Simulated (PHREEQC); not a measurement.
PHREEQC input (ion-association model, phreeqc.dat):

```
SOLUTION 1
  temp 20
  units mmol/kgw
  pH 7 charge
  Cl 0.0318
  Ba 0.013
  S(6) 0.44
  Na 0.8858
END
```

Output:

```
Initial solution 1.

-----------------------------Solution composition------------------------------

	Elements           Molality       Moles

	Ba                1.300e-05   1.300e-05
	Cl                3.180e-05   3.180e-05
	Na                8.858e-04   8.858e-04
	S(6)              4.400e-04   4.400e-04

----------------------------Description of solution----------------------------

                                       pH  =   7.089      Charge balance
                                       pe  =   4.000
    Specific Conductance (µS/cm,  20°C)  = 100
                        Density (g/cm³)  =   0.99826
                               Volume (L)  =   1.00181
                        Activity of water  =   1.000
                 Ionic strength (mol/kgw)  =   1.355e-03
                       Mass of water (kg)  =   1.000e+00
                 Total alkalinity (eq/kg)  =  -4.733e-20
                       Temperature (°C)  =  20.00
                  Electrical balance (eq)  =  -7.589e-19
 Percent error, 100*(Cat-|An|)/(Cat+|An|)  =  -0.00
                               Iterations  =   4
                                  Total H  = 1.110124e+02
                                  Total O  = 5.550798e+01

----------------------------Distribution of species----------------------------

                                               Log       Log       Log    mole V
   Species          Molality    Activity  Molality  Activity     Gamma  cm³/mol

   OH-             8.749e-08   8.397e-08    -7.058    -7.076    -0.018     -4.32
   H+              8.474e-08   8.153e-08    -7.072    -7.089    -0.017      0.00
   H2O             5.551e+01   1.000e+00     1.744    -0.000     0.000     18.05
Ba            1.300e-05
   Ba+2            1.123e-05   9.536e-06    -4.950    -5.021    -0.071    -13.03
   BaSO4           1.775e-06   1.775e-06    -5.751    -5.751     0.000     (0)
   BaOH+           4.127e-12   3.963e-12   -11.384   -11.402    -0.018     (0)
Cl            3.180e-05
   Cl-             3.180e-05   3.052e-05    -4.498    -4.515    -0.018     17.91
H(0)          9.896e-26
   H2              4.948e-26   4.950e-26   -25.306   -25.305     0.000     28.61
Na            8.858e-04
   Na+             8.842e-04   8.490e-04    -3.053    -3.071    -0.018     -1.75
   NaSO4-          1.593e-06   1.530e-06    -5.798    -5.815    -0.017     13.91
   NaOH            7.127e-21   7.129e-21   -20.147   -20.147     0.000     (0)
O(0)          0.000e+00
   O2              0.000e+00   0.000e+00   -43.410   -43.410     0.000     29.98
S(6)          4.400e-04
   SO4-2           4.366e-04   3.714e-04    -3.360    -3.430    -0.070     13.82
   BaSO4           1.775e-06   1.775e-06    -5.751    -5.751     0.000     (0)
   NaSO4-          1.593e-06   1.530e-06    -5.798    -5.815    -0.017     13.91
   HSO4-           2.756e-09   2.646e-09    -8.560    -8.577    -0.018     39.91

------------------------------Saturation indices-------------------------------

  Phase               SI** log IAP   log K(293 K,   1 atm)

  Barite            1.44     -8.45   -9.89  BaSO4
  H2(g)           -22.22    -25.31   -3.09  H2
  H2O(g)           -1.63     -0.00    1.63  H2O
  Halite           -9.15     -7.59    1.57  NaCl
  O2(g)           -40.56    -43.41   -2.85  O2

**For a gas, SI = log10(fugacity). Fugacity = pressure * phi / 1 atm.
  For ideal gases, phi = 1.
```

No solid was allowed to form. The solution is supersaturated, for example in Barite, so a real one may precipitate; this is no full list. Rows of some solids may be left out of the saturation table. The pe isn't typed and stays at its default of 4, so the indices of metals, sulfur and redox gases mean little.
